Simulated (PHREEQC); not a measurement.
PHREEQC input (ion-association model, wateq4f.dat):

```
SOLUTION 1
  temp 65
  units mol/kgw
  pH 7 charge
  F 0.832
  K 0.002
  Si 1.7e-05
  Cl 0.77
  C(4) 1 CO2(g) 0
END
```

Output:

```
Initial solution 1.

-----------------------------Solution composition------------------------------

	Elements           Molality       Moles

	C(4)              1.278e-02   1.278e-02  Equilibrium with CO2(g)
	Cl                7.700e-01   7.700e-01
	F                 8.320e-01   8.320e-01
	K                 2.000e-03   2.000e-03
	Si                1.700e-05   1.700e-05

----------------------------Description of solution----------------------------

                                       pH  =   0.246      Charge balance
                                       pe  =   4.000
                        Activity of water  =   0.962
                 Ionic strength (mol/kgw)  =   7.721e-01
                       Mass of water (kg)  =   1.000e+00
                 Total alkalinity (eq/kg)  =  -1.600e+00
                       Total CO2 (mol/kg)  =   1.278e-02
                       Temperature (°C)  =  65.00
                  Electrical balance (eq)  =   2.008e-17
 Percent error, 100*(Cat-|An|)/(Cat+|An|)  =   0.00
                               Iterations  =  15
                                  Total H  = 1.126124e+02
                                  Total O  = 5.553177e+01

----------------------------Distribution of species----------------------------

                                               Log       Log       Log    mole V
   Species          Molality    Activity  Molality  Activity     Gamma  cm³/mol

   H+              7.701e-01   5.672e-01    -0.113    -0.246    -0.133      0.00
   OH-             3.538e-13   2.042e-13   -12.451   -12.690    -0.239     (0)
   H2O             5.551e+01   9.623e-01     1.744    -0.017     0.000     18.37
C(4)          1.278e-02
   CO2             1.278e-02   1.526e-02    -1.894    -1.816     0.077     (0)
   HCO3-           2.007e-08   1.304e-08    -7.697    -7.885    -0.187     (0)
   CO3-2           9.463e-18   1.688e-18   -17.024   -17.773    -0.749     (0)
Cl            7.700e-01
   Cl-             7.700e-01   4.564e-01    -0.114    -0.341    -0.227     (0)
F             8.320e-01
   HF              4.985e-01   5.955e-01    -0.302    -0.225     0.077     (0)
   H2F2            1.649e-01   1.970e-01    -0.783    -0.705     0.077     (0)
   HF2-            1.466e-03   8.459e-04    -2.834    -3.073    -0.239     (0)
   F-              5.601e-04   3.232e-04    -3.252    -3.490    -0.239     (0)
   SiF6-2          1.700e-05   2.794e-06    -4.770    -5.554    -0.784     (0)
H(0)          2.684e-12
   H2              1.342e-12   1.603e-12   -11.872   -11.795     0.077     (0)
K             2.000e-03
   K+              2.000e-03   1.185e-03    -2.699    -2.926    -0.227     (0)
O(0)          0.000e+00
   O2              0.000e+00   0.000e+00   -57.519   -57.441     0.077     (0)
Si            1.700e-05
   SiF6-2          1.700e-05   2.794e-06    -4.770    -5.554    -0.784     (0)
   H4SiO4          2.883e-13   3.444e-13   -12.540   -12.463     0.077     (0)
   H3SiO4-         4.449e-22   2.665e-22   -21.352   -21.574    -0.223     (0)
   H2SiO4-2        1.402e-33   2.501e-34   -32.853   -33.602    -0.749     (0)

------------------------------Saturation indices-------------------------------

  Phase               SI** log IAP   log K(338 K,   1 atm)

  Chalcedony       -9.29    -12.43   -3.14  SiO2
  CO2(g)           -0.00     -1.82   -1.82  CO2
  Cristobalite     -9.32    -12.43   -3.11  SiO2
  H2(g)            -8.49    -11.80   -3.30  H2
  H2O(g)           -0.61     -0.02    0.60  H2O
  O2(g)           -54.36    -57.44   -3.08  O2
  Quartz           -8.97    -12.43   -3.46  SiO2
  Silicagel        -9.80    -12.43   -2.63  SiO2
  SiO2(a)         -10.01    -12.43   -2.42  SiO2

**For a gas, SI = log10(fugacity). Fugacity = pressure * phi / 1 atm.
  For ideal gases, phi = 1.
```

This is a speciation only: nothing precipitates in the calculation. Ionic strength above about 0.7 mol/kgw puts this run outside the model's range. Complexes and solids missing from the database can't appear. wateq4f.dat counts part of the HF as a dimer, H2F2, which phreeqc.dat doesn't know; its constant is uncertain. Constants without temperature data keep their 25 °C values here. SiF6-2 is the database's only silicon fluoride. Rows of some solids may be left out of the saturation table. The pe isn't typed and stays at its default of 4, so the indices of metals, sulfur and redox gases mean little. Solids whose constants lack an enthalpy keep their 25 °C log K in the table.
